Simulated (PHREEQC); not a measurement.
PHREEQC input (ion-association model, phreeqc.dat):

```
SOLUTION 1
  temp 25
  units mg/kgw
  pH 3.74
  pe 10
  Na 814
  K 29.8
  Ca 269
  Mg 34.4
  Cl 424 charge
  S(6) 1910 as SO4
  Li 0.0407
  F 0.649
END
```

Output (species under 1e-10 mol/kgw left out):

```
Initial solution 1.

-----------------------------Solution composition------------------------------

	Elements           Molality       Moles

	Ca                6.712e-03   6.712e-03
	Cl                1.300e-02   1.300e-02  Charge balance
	F                 3.416e-05   3.416e-05
	K                 7.621e-04   7.621e-04
	Li                5.865e-06   5.865e-06
	Mg                1.415e-03   1.415e-03
	Na                3.541e-02   3.541e-02
	S(6)              1.988e-02   1.988e-02

----------------------------Description of solution----------------------------

                                       pH  =   3.740
                                       pe  =  10.000
    Specific Conductance (µS/cm,  25°C)  = 4758
                        Density (g/cm³)  =   1.00016
                               Volume (L)  =   1.00336
                        Activity of water  =   0.999
                 Ionic strength (mol/kgw)  =   6.677e-02
                       Mass of water (kg)  =   1.000e+00
                 Total alkalinity (eq/kg)  =  -3.719e-04
                       Temperature (°C)  =  25.00
                  Electrical balance (eq)  =  -4.509e-10
 Percent error, 100*(Cat-|An|)/(Cat+|An|)  =  -0.00
                               Iterations  =   8
                                  Total H  = 1.110128e+02
                                  Total O  = 5.558575e+01

----------------------------Distribution of species----------------------------

                                               Log       Log       Log    mole V
   Species          Molality    Activity  Molality  Activity     Gamma  cm³/mol

   H+              2.161e-04   1.820e-04    -3.665    -3.740    -0.075      0.00
   H2O             5.551e+01   9.988e-01     1.744    -0.001     0.000     18.07
Ca            6.712e-03
   Ca+2            4.442e-03   1.943e-03    -2.352    -2.712    -0.359    -17.55
   CaSO4           2.266e-03   2.302e-03    -2.645    -2.638     0.007      7.50
   CaHSO4+         3.422e-06   2.753e-06    -5.466    -5.560    -0.095     (0)
Cl            1.300e-02
   Cl-             1.300e-02   1.034e-02    -1.886    -1.986    -0.100     18.29
F             3.416e-05
   F-              2.734e-05   2.163e-05    -4.563    -4.665    -0.102     -1.10
   HF              5.814e-06   5.904e-06    -5.236    -5.229     0.007     12.50
   MgF+            6.703e-07   5.382e-07    -6.174    -6.269    -0.095    -10.43
   NaF             3.396e-07   3.448e-07    -6.469    -6.462     0.007      7.26
   HF2-            6.092e-10   4.901e-10    -9.215    -9.310    -0.095     22.27
K             7.621e-04
   K+              7.288e-04   5.781e-04    -3.137    -3.238    -0.101      9.20
   KSO4-           3.332e-05   2.706e-05    -4.477    -4.568    -0.090     34.32
Li            5.865e-06
   Li+             5.698e-06   4.660e-06    -5.244    -5.332    -0.087     -1.20
   LiSO4-          1.677e-07   1.355e-07    -6.776    -6.868    -0.093     (0)
Mg            1.415e-03
   Mg+2            8.353e-04   3.765e-04    -3.078    -3.424    -0.346    -21.24
   MgSO4           5.790e-04   5.880e-04    -3.237    -3.231     0.007      5.84
   MgF+            6.703e-07   5.382e-07    -6.174    -6.269    -0.095    -10.43
Na            3.541e-02
   Na+             3.427e-02   2.770e-02    -1.465    -1.558    -0.092     -1.17
   NaSO4-          1.139e-03   9.248e-04    -2.944    -3.034    -0.090     15.77
   NaF             3.396e-07   3.448e-07    -6.469    -6.462     0.007      7.26
S(6)          1.988e-02
   SO4-2           1.572e-02   6.661e-03    -1.804    -2.176    -0.373     15.37
   CaSO4           2.266e-03   2.302e-03    -2.645    -2.638     0.007      7.50
   NaSO4-          1.139e-03   9.248e-04    -2.944    -3.034    -0.090     15.77
   MgSO4           5.790e-04   5.880e-04    -3.237    -3.231     0.007      5.84
   HSO4-           1.465e-04   1.179e-04    -3.834    -3.929    -0.095     40.49
   KSO4-           3.332e-05   2.706e-05    -4.477    -4.568    -0.090     34.32
   CaHSO4+         3.422e-06   2.753e-06    -5.466    -5.560    -0.095     (0)
   LiSO4-          1.677e-07   1.355e-07    -6.776    -6.868    -0.093     (0)

------------------------------Saturation indices-------------------------------

  Phase               SI** log IAP   log K(298 K,   1 atm)

  Fluorite         -1.44    -12.04  -10.60  CaF2
  Gypsum           -0.31     -4.89   -4.58  CaSO4:2H2O
  H2(g)           -27.53    -30.63   -3.10  H2
  H2O(g)           -1.50     -0.00    1.50  H2O
  Halite           -5.11     -3.54    1.57  NaCl
  O2(g)           -28.23    -31.12   -2.89  O2
  Sylvite          -6.12     -5.22    0.90  KCl

**For a gas, SI = log10(fugacity). Fugacity = pressure * phi / 1 atm.
  For ideal gases, phi = 1.
```

No solid was allowed to form. Rows of some solids may be left out of the saturation table.
